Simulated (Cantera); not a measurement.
Feed: 1 mol AlN, a varied amount of O2, equilibrated at 25.0 Pa.

Cantera equilibrium calculation (NASA polynomials, part measured and part estimated; ideal gas, pure solids and liquids). Candidate condensed phases: Al, AlN, Al2O3; 16 gas species. Mutual solubility and eutectic melting of coexisting phases are not modelled. Condensed phases not in the tables: aluminium oxynitride. Rates play no part.

**Question.** What condenses at these points (T in °C, n(O2) in mol): (1452, 0.34); (1602, 1.3); (1652, 0.34); (1452, 0.82); (1602, 0.82)?

**Answer.** 
| T (°C) | n(O2) in mol | condensed phases | Al condensed (%) |
|---|---|---|---|
| 1452 | 0.34 | AlN + Al2O3 | 99.6 |
| 1602 | 1.3 | Al2O3 | 100.0 |
| 1652 | 0.34 | Al2O3 | 32.7 |
| 1452 | 0.82 | Al2O3 | 100.0 |
| 1602 | 0.82 | Al2O3 | 100.0 |
